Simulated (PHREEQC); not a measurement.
Predominance of Al at 25 °C: total Al 0.001 mol/kgw, in an inert sodium salt; pH is set by adding NaOH or an inert acid, and the ionic strength runs from 0.10 to 0.26 mol/kgw over the map. No CO2 enters from the air. The second axis is log10 of total F in mol/kgw; Al is present as Al, under 0.21 atm of O2. The run lets Gibbsite precipitate or redissolve, and no other solid.  Each point names the form that holds most of the Al.

All values are PHREEQC results (ion-association model, wateq4f.dat), not measurements.

```
log total F | pH from 4 to 13 in steps of 0.75
  -2.6 | 4  4  5  1  1  1  1  1  1  1  2  2  2
  -3.1 | 6  1  1  1  1  1  1  1  1  1  2  2  2
  -3.6 | 3  1  1  1  1  1  1  1  1  1  2  2  2
  -4.1 | 3  1  1  1  1  1  1  1  1  1  2  2  2
  -4.6 | 3  1  1  1  1  1  1  1  1  1  2  2  2
  -5.1 | 3  1  1  1  1  1  1  1  1  1  2  2  2
  -5.6 | 3  1  1  1  1  1  1  1  1  1  2  2  2
  -6.1 | 3  1  1  1  1  1  1  1  1  1  2  2  2
  -6.6 | 3  1  1  1  1  1  1  1  1  1  2  2  2
  -7.1 | 3  1  1  1  1  1  1  1  1  1  2  2  2
  -7.6 | 3  1  1  1  1  1  1  1  1  1  2  2  2
  -8.1 | 3  1  1  1  1  1  1  1  1  1  2  2  2
  -8.6 | 3  1  1  1  1  1  1  1  1  1  2  2  2
```

Key: 1 = Gibbsite (solid), 2 = Al(OH)4-, 3 = Al+3, 4 = AlF2+, 5 = AlF3 (aq), 6 = AlF+2.

Phases and species missing from the database can't appear, and slow reactions may keep a real system off this map. Fluoro complexes past AlF4- and FeF3 are missing from the database.
